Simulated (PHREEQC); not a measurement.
0.12 g of hydrous ferric oxide (600 m²/g; 0.2 weak and 0.005 strong sites per Fe, Dzombak-Morel constants, diffuse double layer) in 1 kg of water with 0.3 mol/kgw of an inert sodium salt and 1.9e-06 mol CuSO4 and 0.00031 mol NaH2PO4, at 25 °C; the pH is set by adding NaOH or the inert anion's acid. Oxygen alone is held at its pressure in air (log pO2 = -0.68). The system is closed to CO2. Nothing may precipitate in this run.

The series has 13 steps of pH, from 3 to 11.

All values are PHREEQC results (ion-association model, wateq4f.dat), not measurements.

Question: Near which pH is half of the Cu sorbed, and on which side is more sorbed?

Answer: Near pH 5.1, with more sorbed at higher pH.

Question: Near which pH is half of the P sorbed, and on which side is more sorbed?

Answer: Near pH 7.0, with more sorbed at lower pH.

Question: At which pH does the surface charge pass through zero?

Answer: Near pH 5.6.

H3PO4, which wateq4f.dat lacks, is added to it with the constant of phreeqc.dat. The database has no phosphate complexes of Cu. The database's constant for dissolved Cu(OH)2 is higher than later reviews accept. The oxide is taken as insoluble; below pH 4 it would dissolve.
